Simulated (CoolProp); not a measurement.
The fluid at 298.15 K and 0.696 MPa (liquid) is heated at constant pressure to 389.7 K. The same conditions are run with several fluids, on thermodynamics alone (safety and materials aside).

The numbers come from the reference Helmholtz-energy equation of state of each fluid (R1224YDZ: Akasaka 2023; R124: de Vries 1995; R365MFC: Lemmon 2016; decamethylcyclopentasiloxane (D5): Thol 2019; n-dodecane: Lemmon 2004) in CoolProp.

| fluid | heat (kJ/kg) | final phase | final density (kg/m³) |
|---|---|---|---|
| R1224YDZ | [?] | gas | 35.8 |
| R124 | 220 | gas | 31.6 |
| R365MFC | 282 | gas | 37.7 |
| decamethylcyclopentasiloxane (D5) | [?] | liquid | 857 |
| n-dodecane | 218 | liquid | [?] |

Problem. Complete the blanks.

Solution. 
- R1224YDZ, heat (kJ/kg): 237
- decamethylcyclopentasiloxane (D5), heat (kJ/kg): 162
- n-dodecane, final density (kg/m³): 678
